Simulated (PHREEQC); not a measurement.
PHREEQC input (ion-association model, phreeqc.dat):

```
SOLUTION 1
  temp 25
  units mol/kgw
  pH 7 charge
  P 0.024
  K 0.024
  F 0.054
  Na 0.054
SOLUTION 2
  temp 25
  units mol/kgw
  pH 7 charge
  C(4) 0.0064
  K 0.0128
END
SELECTED_OUTPUT 1
  -reset false
  -pH true
  -pe true
  -ionic_strength true
  -water true
  -totals C F K Na P C(-4) C(4)
  -molalities H+ Na+ K+ CO3-2 PO4-3 F- OH- O2 HCO3- CO2
    (CO2)2 HPO4-2 H2PO4- H3PO4 HF HF2- NaOH NaCO3- NaHCO3 NaHPO4-
    NaF KHPO4-
PRINT
  -reset false
MIX 1
  1 1
  2 0
EQUILIBRIUM_PHASES 1
  O2(g) -0.68 10
END
# ... the last block is repeated for the other 20 points of share of solution B
```

Selected output (columns that matter, 20 of 21 rows; share of solution B added in front):

```
share of solution B	pH	mu	C	F	K	Na	P	m_H+	m_Na+	m_K+	m_CO3-2	m_F-	m_OH-	m_HCO3-
0	5.1995	0.077453	0	0.054	0.024	0.054	0.024	7.5571e-06	0.052999	0.023992	0	0.052484	2.0472e-09	0
0.05	5.4733	0.074591	0.00032	0.0513	0.02344	0.0513	0.0228	4.0154e-06	0.05037	0.023425	1.2155e-09	0.050133	3.8326e-09	4.558e-05
0.1	5.6949	0.071807	0.00063999	0.048599	0.02288	0.048599	0.0216	2.4063e-06	0.047737	0.022858	6.0852e-09	0.047634	6.3619e-09	0.00013814
0.15	5.8667	0.06903	0.00095999	0.045899	0.02232	0.045899	0.0204	1.6171e-06	0.045102	0.02229	1.8003e-08	0.045071	9.4158e-09	0.00027752
0.2	6.0073	0.066235	0.00128	0.043199	0.02176	0.043199	0.0192	1.1675e-06	0.042465	0.021723	4.0792e-08	0.04248	1.2969e-08	0.00045896
0.25	6.1292	0.063415	0.0016	0.040499	0.0212	0.040499	0.018	8.7987e-07	0.039827	0.021157	7.9084e-08	0.039873	1.7106e-08	0.00067827
0.3	6.24	0.060568	0.00192	0.037799	0.02064	0.037799	0.0168	6.8022e-07	0.037187	0.020591	1.3895e-07	0.037256	2.1991e-08	0.00093232
0.35	6.3447	0.057693	0.0022399	0.035099	0.02008	0.035099	0.0156	5.3322e-07	0.034545	0.020026	2.2885e-07	0.034631	2.7873e-08	0.0012189
0.4	6.4472	0.054792	0.0025599	0.032399	0.01952	0.032399	0.0144	4.2014e-07	0.031902	0.019462	3.6129e-07	0.031999	3.5135e-08	0.0015363
0.45	6.5507	0.051863	0.0028799	0.029699	0.01896	0.029699	0.0132	3.3019e-07	0.029257	0.018898	5.5583e-07	0.029362	4.4386e-08	0.0018835
0.55	6.7759	0.045925	0.0035199	0.024299	0.01784	0.024299	0.0108	1.9543e-07	0.023959	0.017772	1.2893e-06	0.024071	7.3836e-08	0.002665
0.6	6.909	0.042915	0.0038399	0.021599	0.01728	0.021599	0.0095998	1.4338e-07	0.021307	0.017209	2.01e-06	0.021418	9.9789e-08	0.003099
0.65	7.0705	0.039877	0.0041599	0.0189	0.01672	0.0189	0.0083998	9.8531e-08	0.018653	0.016648	3.3031e-06	0.018759	1.439e-07	0.0035619
0.7	7.2885	0.036809	0.0044799	0.0162	0.01616	0.0162	0.0071999	5.9425e-08	0.015996	0.016086	6.116e-06	0.016096	2.3629e-07	0.0040536
0.75	7.6614	0.03371	0.0047999	0.0135	0.0156	0.0135	0.0059999	2.508e-08	0.013336	0.015525	1.6002e-05	0.013427	5.5403e-07	0.0045683
0.8	8.967	0.030584	0.0051199	0.0108	0.01504	0.0108	0.0047999	1.2353e-09	0.010647	0.014969	0.00032876	0.010753	1.1122e-05	0.004726
0.85	9.7781	0.027507	0.0054399	0.0080999	0.01448	0.0080999	0.0036	1.8998e-10	0.0079011	0.014427	0.0016228	0.0080733	7.1458e-05	0.0036728
0.9	10.198	0.024491	0.0057599	0.0053999	0.01392	0.0053999	0.0024	7.1919e-11	0.0052065	0.013885	0.0029765	0.0053881	0.00018637	0.0026146
0.95	10.562	0.021468	0.0060799	0.0027	0.01336	0.0027	0.0012	3.089e-11	0.0025725	0.013343	0.0042936	0.002697	0.00042788	0.001665
1	10.917	0.018242	0.0064	0	0.0128	0	0	1.3571e-11	0	0.0128	0.0054421	0	0.00095791	0.00095787
```

Complexes and solids missing from the database can't appear.
